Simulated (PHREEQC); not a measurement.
PHREEQC input (ion-association model, wateq4f.dat):

```
SOLUTION_SPECIES
  PO4-3 + 3H+ = H3PO4  # constants of phreeqc.dat
    -log_k 21.721
    -delta_h -10.1 kJ
SOLUTION 1
  temp 25
  units mol/kgw
  pH 7 charge
  P 0.094
  K 0.093
  Na 0.002
END
```

Output (species under 1e-10 mol/kgw left out):

```
Initial solution 1.

-----------------------------Solution composition------------------------------

	Elements           Molality       Moles

	K                 9.300e-02   9.300e-02
	Na                2.000e-03   2.000e-03
	P                 9.400e-02   9.400e-02

----------------------------Description of solution----------------------------

                                       pH  =   4.948      Charge balance
                                       pe  =   4.000
                        Activity of water  =   0.997
                 Ionic strength (mol/kgw)  =   9.600e-02
                       Mass of water (kg)  =   1.000e+00
                 Total alkalinity (eq/kg)  =   1.000e-03
                       Temperature (°C)  =  25.00
                  Electrical balance (eq)  =  -2.333e-10
 Percent error, 100*(Cat-|An|)/(Cat+|An|)  =  -0.00
                               Iterations  =  11
                                  Total H  = 1.111994e+02
                                  Total O  = 5.588222e+01

----------------------------Distribution of species----------------------------

                                               Log       Log       Log    mole V
   Species          Molality    Activity  Molality  Activity     Gamma  cm³/mol

   H+              1.363e-05   1.127e-05    -4.866    -4.948    -0.082      0.00
   OH-             1.158e-09   8.854e-10    -8.936    -9.053    -0.117     (0)
   H2O             5.551e+01   9.968e-01     1.744    -0.001     0.000     18.07
K             9.300e-02
   K+              9.293e-02   7.130e-02    -1.032    -1.147    -0.115     (0)
   KHPO4-          7.103e-05   5.617e-05    -4.149    -4.251    -0.102     (0)
Na            2.000e-03
   Na+             1.998e-03   1.569e-03    -2.699    -2.804    -0.105     (0)
   NaHPO4-         1.563e-06   1.236e-06    -5.806    -5.908    -0.102     (0)
P             9.400e-02
   H2PO4-          9.275e-02   7.334e-02    -1.033    -1.135    -0.102     (0)
   HPO4-2          1.060e-03   4.040e-04    -2.975    -3.394    -0.419     (0)
   H3PO4           1.190e-04   1.217e-04    -3.924    -3.915     0.010     (0)
   KHPO4-          7.103e-05   5.617e-05    -4.149    -4.251    -0.102     (0)
   NaHPO4-         1.563e-06   1.236e-06    -5.806    -5.908    -0.102     (0)
   PO4-3           1.416e-10   1.616e-11    -9.849   -10.792    -0.943     (0)

------------------------------Saturation indices-------------------------------

  Phase               SI** log IAP   log K(298 K,   1 atm)

  H2(g)           -17.90    -21.05   -3.15  H2
  H2O(g)           -1.51     -0.00    1.51  H2O
  O2(g)           -47.40    -50.29   -2.89  O2

**For a gas, SI = log10(fugacity). Fugacity = pressure * phi / 1 atm.
  For ideal gases, phi = 1.
```

Precipitation was switched off in this run. H3PO4, which wateq4f.dat lacks, is added to it with the constant of phreeqc.dat. Rows of some solids may be left out of the saturation table. The pe isn't typed and stays at its default of 4, so the indices of metals, sulfur and redox gases mean little.
